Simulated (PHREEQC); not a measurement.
Part of a PHREEQC output (ion-association model, wateq4f.dat) (species under 1e-09 mol/kgw left out):

```
Initial solution 1.

-----------------------------Solution composition------------------------------

	Elements           Molality       Moles

	F                 4.120e-02   4.120e-02
	N(-3)             5.200e-03   5.200e-03

----------------------------Description of solution----------------------------

                                       pH  =   2.966      Charge balance
                                       pe  =   4.000
                        Activity of water  =   0.999
                 Ionic strength (mol/kgw)  =   6.382e-03
                       Mass of water (kg)  =   1.000e+00
                 Total alkalinity (eq/kg)  =  -3.600e-02
                       Temperature (°C)  =  95.00
                  Electrical balance (eq)  =   1.816e-11
 Percent error, 100*(Cat-|An|)/(Cat+|An|)  =   0.00
                               Iterations  =   8
                                  Total H  = 1.110692e+02
                                  Total O  = 5.550622e+01

----------------------------Distribution of species----------------------------

                                               Log       Log       Log    mole V
   Species          Molality    Activity  Molality  Activity     Gamma  cm³/mol

   H+              1.182e-03   1.083e-03    -2.928    -2.966    -0.038      0.00
   H2O             5.551e+01   9.992e-01     1.744    -0.000     0.000     18.73
F             4.120e-02
   HF              3.370e-02   3.375e-02    -1.472    -1.472     0.001     (0)
   F-              5.616e-03   5.084e-03    -2.251    -2.294    -0.043     (0)
   HF2-            7.659e-04   6.934e-04    -3.116    -3.159    -0.043     (0)
   H2F2            1.773e-04   1.776e-04    -3.751    -3.751     0.001     (0)
N(-3)         5.200e-03
   NH4+            5.200e-03   4.713e-03    -2.284    -2.327    -0.043     (0)
   NH3             1.310e-07   1.310e-07    -6.883    -6.883     0.000     (0)

------------------------------Saturation indices-------------------------------

  Phase               SI** log IAP   log K(368 K,   1 atm)

  H2(g)           -13.93    -17.33   -3.40  H2
  H2O(g)           -0.04     -0.00    0.04  H2O
  NH3(g)           -7.51     -6.88    0.63  NH3
  O2(g)           -36.32    -39.43   -3.11  O2

**For a gas, SI = log10(fugacity). Fugacity = pressure * phi / 1 atm.
  For ideal gases, phi = 1.
```

Problem. What share of the F does its main species hold, and what mean charge does dissolved F carry?

Solution. HF holds 82 % of the F; over all its species the charge per F is -0.15.

Precipitation was switched off in this run. Away from 25 °C the constants follow the database's enthalpies or fits; those with neither stay at their 25 °C values. Rows of some solids may be left out of the saturation table. The pe isn't typed and stays at its default of 4, so the indices of metals, sulfur and redox gases mean little. Solids whose constants lack an enthalpy keep their 25 °C log K in the table.
